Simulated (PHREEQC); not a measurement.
Consider water at 50 °C with 0.1 mol BaCl2, 0.0051 mol CO2, 3.4e-05 mol MgSO4 and 0.068 mol HBr per kg of water. Closed to the air; pH follows from the charge balance.

Model: ion-association model, wateq4f.dat, run in PHREEQC.

This is a speciation only: nothing precipitates in the calculation.

Task: Order these S species by the share of S that they hold, largest first: BaSO4, SO4-2, HSO4-.

Result: HSO4- (48 %), BaSO4 (36 %), SO4-2 (16 %)

The pH is 1.28 and the ionic strength 0.368 mol/kgw. The solution is supersaturated, for example in Barite, so a real one may precipitate; this is no full list. Away from 25 °C the constants follow the database's enthalpies or fits; those with neither stay at their 25 °C values.
